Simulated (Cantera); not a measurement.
An isothermal, constant-pressure homogeneous reactor starts with C2H4 : O2 : N2 = 0.029 : 0.021 : 1 (molar parts), equivalence ratio 4.1, at 1400 K and 100000 Pa. Integrator tolerance rtol = 1e-08.

Detailed kinetics in Cantera: GRI-Mech 3.0 (53 species, 325 reactions). GRI-Mech 3.0 was tuned for natural gas; its chemistry of ethylene as a main component is partial and can be far from experiment. GRI-Mech 3.0 stops at C3 and has no aromatics, soot or wall deposition, so with more carbon than oxygen in the feed, carbon stays in small species such as C2H2 where larger ones or solid carbon would form. The temperature is held fixed by assumption; the heat of reaction is taken as removed at once.

### Question
What does this change do: temperature 1400 to 1000 K?

### Answer
```csv
quantity,before,after
x(C2H4) at 1.00 s,0.000240 (gas-phase equilibrium 2.95e-5),0.0133 (gas-phase equilibrium 2.26e-5)
x(O2) at 1.00 s,6.56e-7 (gas-phase equilibrium <1e-12),3.31e-5 (gas-phase equilibrium <1e-12)
x(CO2) at 1.00 s,0.00182 (gas-phase equilibrium 2.91e-8),0.000943 (gas-phase equilibrium 3.31e-6)
x(H2) at 1.00 s,0.0244 (gas-phase equilibrium 0.0444),0.00620 (gas-phase equilibrium 0.0245)
x(O) at 1.00 s,1.00e-12 (gas-phase equilibrium <1e-12),4.17e-11 (gas-phase equilibrium <1e-12)
```

### Question
What does this change do: N2 1 to 8.1 parts?

### Answer
```csv
quantity,before,after
x(C2H4) at 1.00 s,0.000240 (gas-phase equilibrium 2.95e-5),5.16e-6 (gas-phase equilibrium 9.14e-8)
x(O2) at 1.00 s,6.56e-7 (gas-phase equilibrium <1e-12),2.96e-6 (gas-phase equilibrium <1e-12)
x(CO2) at 1.00 s,0.00182 (gas-phase equilibrium 2.91e-8),0.000292 (gas-phase equilibrium 1.29e-9)
x(H2) at 1.00 s,0.0244 (gas-phase equilibrium 0.0444),0.00310 (gas-phase equilibrium 0.00609)
x(O) at 1.00 s,1.00e-12 (gas-phase equilibrium <1e-12),1.30e-11 (gas-phase equilibrium <1e-12)
```
